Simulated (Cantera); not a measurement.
Source: NASA polynomial tables (part measured, part estimated), evaluated in Cantera. Values are per mole of reaction as written; species without (g) are pure solids or liquids, kept so even where they would boil at 1 bar. ZrN: taken at fixed stoichiometry.

Q: Between 300 and 1973 K, where is each reaction favourable under standard conditions?
- ZrO2 + 4 ZrN ⇌ 5 Zr + 2 N2O(g)

A: 
- ZrO2 + 4 ZrN ⇌ 5 Zr + 2 N2O(g): ΔG° is 2593 kJ at 300 K and 1921 kJ at 1973 K; it stays positive (K < 1). ΔH° is 2686 kJ and ΔS° 388 J/K at 1973 K.
